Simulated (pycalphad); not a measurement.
An equivalent pycalphad script:

```python
from pycalphad import Database, equilibrium, calculate, variables as v
import numpy as np
db = Database('COST507.tdb')
comps = ['TI', 'SI', 'VA']
phases = ['BCC_A2', 'DIAMOND_A4', 'HCP_A3', 'LIQUID', 'SI2TI', 'SI3TI5', 'SI4TI5', 'SITI', 'SITI3']
eq = equilibrium(db, comps, phases, {v.X('SI'): 0.753, v.T: np.arange(2600, 499, -100), v.P: 101325, v.N: 1}, output=['HM', 'SM'])
```

CALPHAD calculation (pycalphad, COST 507 light-alloy database (1999)), 1 atm. The database dates from 1999; later assessments differ in places, in temperatures and in the compounds included. Amounts are mole fractions of atoms. Kinetics are ignored, which matters at the lower temperatures.

Results at three of the temperatures:

```
T = 2000.00 K, P = 101325 Pa, N = 1 mol of atoms
G = -148060 J/mol, H = 48078 J/mol, S = 98.07 J/(mol K)  (SER reference)
chemical potentials (J/mol): Ti -279231, Si -105033
phase             fraction      x(Ti)      x(Si)
LIQUID              1.0000     0.2470     0.7530
```

```
T = 600.00 K, P = 101325 Pa, N = 1 mol of atoms
G = -58312 J/mol, H = -36064 J/mol, S = 37.08 J/(mol K)  (SER reference)
chemical potentials (J/mol): Ti -193867, Si -13847
phase             fraction      x(Ti)      x(Si)
SI2TI               0.7410     0.3333     0.6667
DIAMOND_A4          0.2590      1e-14     1.0000
```

```
T = 500.00 K, P = 101325 Pa, N = 1 mol of atoms
G = -54826 J/mol, H = -38559 J/mol, S = 32.53 J/(mol K)  (SER reference)
chemical potentials (J/mol): Ti -189607, Si -10615
phase             fraction      x(Ti)      x(Si)
SI2TI               0.7410     0.3333     0.6667
DIAMOND_A4          0.2590      1e-14     1.0000
```

Changes of the phase set, refined by bisection:

```csv
T (°C),phases above,phases below
1420.6,LIQUID,LIQUID + SI2TI
1331.1,LIQUID + SI2TI,DIAMOND_A4 + SI2TI
```

Database names, with the compositions (at.%) that they take in these runs: SI2TI: Si 67 Ti 33. DIAMOND_A4 is diamond (Si).
